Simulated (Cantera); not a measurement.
Standard-state values (1 bar) from the NASA 1993 polynomials, evaluated with Cantera. Values are per mole of reaction as written; species without (g) are pure solids or liquids, kept so even where they would boil at 1 bar. VN, VO: taken at fixed stoichiometry.

VO + 2 N2O(g) = 3 NO(g) + VN

| T (K) | ΔH° (kJ) | ΔS° (J/K) | ΔG° (kJ) | log10 K | condensed phases |
|---|---|---|---|---|---|
| 1948 | … | … | … | … | VO(s), VN(s) |
| 1998 | 299.4 | 169.0 | -38.4 | 1.00 | VO(s), VN(s) |
| 2048 | 298.2 | 168.4 | -46.8 | 1.19 | VO(s), VN(s) |
| 2098 | 243.0 | 141.7 | -54.3 | 1.35 | VO(l), VN(s) |
| 2148 | 242.5 | 141.5 | -61.4 | 1.49 | VO(l), VN(s) |
| 2198 | … | … | … | … | VO(l), VN(s) |
| 2248 | 241.5 | 141.0 | -75.5 | 1.75 | VO(l), VN(s) |

Task: Some entries are withheld; supply them.

Result: 
- 1948, ΔH° (kJ): 300.6
- 1948, ΔS° (J/K): 169.7
- 1948, ΔG° (kJ): -29.9
- 1948, log10 K: 0.80
- 2198, ΔH° (kJ): 242.0
- 2198, ΔS° (J/K): 141.2
- 2198, ΔG° (kJ): -68.5
- 2198, log10 K: 1.63
